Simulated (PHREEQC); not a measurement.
Predominance of Ca at 25 °C: total Ca 2e-05 mol/kgw, S(6) 0.0041, in an inert sodium salt; pH is set by adding NaOH or an inert acid, and the ionic strength runs from 0.017 to 0.63 mol/kgw over the map. No CO2 enters from the air. The second axis is log10 of total P in mol/kgw; Ca is present as Ca, under 0.21 atm of O2. The run lets Gypsum, Portlandite, Hydroxyapatite precipitate or redissolve, and no other solid.  Each point names the form that holds most of the Ca.

All values are PHREEQC results (ion-association model, wateq4f.dat), not measurements.

```
log total P | pH from 1 to 13 in steps of 1
  -1.2 | A A A A A A C C B B D D B
 -1.53 | A A A A A A C B B B B B B
 -1.87 | A A A A A A A B B B B B B
  -2.2 | A A A A A A A B B B B B B
 -2.53 | A A A A A A A A B B B B B
 -2.87 | A A A A A A A A B B B B B
  -3.2 | A A A A A A A A B B B B B
 -3.53 | A A A A A A A A B B B B B
 -3.87 | A A A A A A A A B B B B B
  -4.2 | A A A A A A A A A B B B B
 -4.53 | A A A A A A A A A B B B B
 -4.87 | A A A A A A A A A B B B B
  -5.2 | A A A A A A A A A A B B B
```

Key: A = Ca+2, B = Hydroxyapatite (solid), C = CaHPO4 (aq), D = CaPO4-.

Phases and species missing from the database can't appear, and slow reactions may keep a real system off this map. H3PO4, which wateq4f.dat lacks, is added to it with the constant of phreeqc.dat.
